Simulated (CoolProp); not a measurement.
The fluid at 298.15 K and 0.00944 MPa is compressed adiabatically to 0.0324 MPa with isentropic efficiency 0.75. The same conditions are run with several fluids, on thermodynamics alone (safety and materials aside).

Model: reference Helmholtz-energy equation of state of each fluid (R365MFC: Lemmon 2016; R407C: Lemmon 2003; R13: Platzer 1990; R141b: Lemmon 2006; diethyl ether: Thol 2014), in CoolProp. The equations of Platzer and Polt are older, rougher fits. Blends and air are pseudo-pure fits.

Task: Rank R365MFC, R407C, R13, R141b, diethyl ether by work (kJ/kg), highest first.

Result: diethyl ether (57.0), R407C (50.7), R13 (42.0), R141b (36.7), R365MFC (28.3)

| fluid | final temperature (K) | final density (kg/m³) |
|---|---|---|
| R365MFC | 326.6 | 1.79 |
| R407C | 356.7 | 0.944 |
| R13 | 360.5 | 1.13 |
| R141b | 345.2 | 1.33 |
| diethyl ether | 332.5 | 0.878 |
